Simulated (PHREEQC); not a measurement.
PHREEQC input (ion-association model, wateq4f.dat):

```
SOLUTION 1
  temp 15
  units mmol/kgw
  pH 7 charge
  Cl 6.96
  Cu(2) 3.1
  Na 0.76
END
```

Output:

```
Initial solution 1.

-----------------------------Solution composition------------------------------

	Elements           Molality       Moles

	Cl                6.960e-03   6.960e-03
	Cu(2)             3.100e-03   3.100e-03
	Na                7.600e-04   7.600e-04

----------------------------Description of solution----------------------------

                                       pH  =   5.124      Charge balance
                                       pe  =   4.000
                        Activity of water  =   1.000
                 Ionic strength (mol/kgw)  =   1.001e-02
                       Mass of water (kg)  =   1.000e+00
                 Total alkalinity (eq/kg)  =   6.906e-12
                       Temperature (°C)  =  15.00
                  Electrical balance (eq)  =   1.156e-11
 Percent error, 100*(Cat-|An|)/(Cat+|An|)  =   0.00
                               Iterations  =  10
                                  Total H  = 1.110124e+02
                                  Total O  = 5.550622e+01

----------------------------Distribution of species----------------------------

                                               Log       Log       Log    mole V
   Species          Molality    Activity  Molality  Activity     Gamma  cm³/mol

   H+              8.223e-06   7.521e-06    -5.085    -5.124    -0.039      0.00
   OH-             6.647e-10   5.993e-10    -9.177    -9.222    -0.045     (0)
   H2O             5.551e+01   9.998e-01     1.744    -0.000     0.000     18.03
Cl            6.960e-03
   Cl-             6.936e-03   6.255e-03    -2.159    -2.204    -0.045     (0)
   CuCl+           2.343e-05   2.115e-05    -4.630    -4.675    -0.044     (0)
   CuCl2           6.340e-08   6.354e-08    -7.198    -7.197     0.001     (0)
   CuCl3-          1.300e-12   1.174e-12   -11.886   -11.930    -0.044     (0)
   CuCl4-2         4.310e-17   2.897e-17   -16.366   -16.538    -0.173     (0)
Cu(2)         3.100e-03
   Cu+2            3.069e-03   2.085e-03    -2.513    -2.681    -0.168     (0)
   CuCl+           2.343e-05   2.115e-05    -4.630    -4.675    -0.044     (0)
   CuOH+           3.071e-06   2.772e-06    -5.513    -5.557    -0.044     (0)
   Cu2(OH)2+2      1.807e-06   1.204e-06    -5.743    -5.919    -0.176     (0)
   Cu(OH)2         7.683e-07   7.701e-07    -6.114    -6.113     0.001     (0)
   CuCl2           6.340e-08   6.354e-08    -7.198    -7.197     0.001     (0)
   CuCl3-          1.300e-12   1.174e-12   -11.886   -11.930    -0.044     (0)
   Cu(OH)3-        6.828e-15   6.169e-15   -14.166   -14.210    -0.044     (0)
   CuCl4-2         4.310e-17   2.897e-17   -16.366   -16.538    -0.173     (0)
   Cu(OH)4-2       2.457e-22   1.636e-22   -21.610   -21.786    -0.176     (0)
H(0)          8.857e-22
   H2              4.428e-22   4.439e-22   -21.354   -21.353     0.001     (0)
Na            7.600e-04
   Na+             7.600e-04   6.874e-04    -3.119    -3.163    -0.044     (0)
O(0)          0.000e+00
   O2              0.000e+00   0.000e+00   -53.015   -53.014     0.001     (0)

------------------------------Saturation indices-------------------------------

  Phase               SI** log IAP   log K(288 K,   1 atm)

  Atacamite        -0.01      7.81    7.82  Cu2(OH)3Cl
  Cu(OH)2          -1.46      7.57    9.03  Cu(OH)2
  H2(g)           -18.25    -21.35   -3.11  H2
  H2O(g)           -1.78     -0.00    1.78  H2O
  Halite           -6.93     -5.37    1.56  NaCl
  Melanothallite  -11.13     -7.09    4.04  CuCl2
  O2(g)           -50.20    -53.01   -2.81  O2
  Tenorite         -0.44      7.57    8.01  CuO

**For a gas, SI = log10(fugacity). Fugacity = pressure * phi / 1 atm.
  For ideal gases, phi = 1.
```

No solid was allowed to form. Species that the database lacks are ignored. Rows of some solids may be left out of the saturation table. The pe isn't typed and stays at its default of 4, so the indices of metals, sulfur and redox gases mean little. Solids whose constants lack an enthalpy keep their 25 °C log K in the table.
